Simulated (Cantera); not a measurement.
Standard-state values (1 bar) from the NASA 1993 polynomials, evaluated with Cantera. Values are per mole of reaction as written; species without (g) are pure solids or liquids, kept so even where they would boil at 1 bar. ZrN: taken at fixed stoichiometry.

2 Zr + 2 NO₂(g) ⇌ N₂(g) + 2 ZrO₂

| T (K) | ΔH° (kJ) | ΔS° (J/K) | ΔG° (kJ) | log10 K | condensed phases |
|---|---|---|---|---|---|
| 848 | -2251.1 | -242.4 | -2045.6 | 126.00 | Zr(α), ZrO₂(monoclinic) |
| 923 | -2249.7 | -240.8 | -2027.4 | 114.73 | Zr(α), ZrO₂(monoclinic) |
| 998 | -2248.5 | -239.5 | -2009.4 | 105.17 | Zr(α), ZrO₂(monoclinic) |
| 1073 | … | … | … | … | Zr(α), ZrO₂(monoclinic) |
| 1148 | … | … | … | … | Zr(β), ZrO₂(monoclinic) |
| 1223 | -2252.4 | -242.9 | -1955.3 | 83.51 | Zr(β), ZrO₂(monoclinic) |
| 1298 | … | … | … | … | Zr(β), ZrO₂(monoclinic) |
| 1373 | -2248.9 | -240.3 | -1919.1 | 73.01 | Zr(β), ZrO₂(monoclinic) |

Some entries are withheld; supply them.


- 1073, ΔH° (kJ): -2247.3
- 1073, ΔS° (J/K): -238.4
- 1073, ΔG° (kJ): -1991.5
- 1073, log10 K: 96.95
- 1148, ΔH° (kJ): -2254.1
- 1148, ΔS° (J/K): -244.4
- 1148, ΔG° (kJ): -1973.6
- 1148, log10 K: 89.80
- 1298, ΔH° (kJ): -2250.7
- 1298, ΔS° (J/K): -241.6
- 1298, ΔG° (kJ): -1937.1
- 1298, log10 K: 77.95
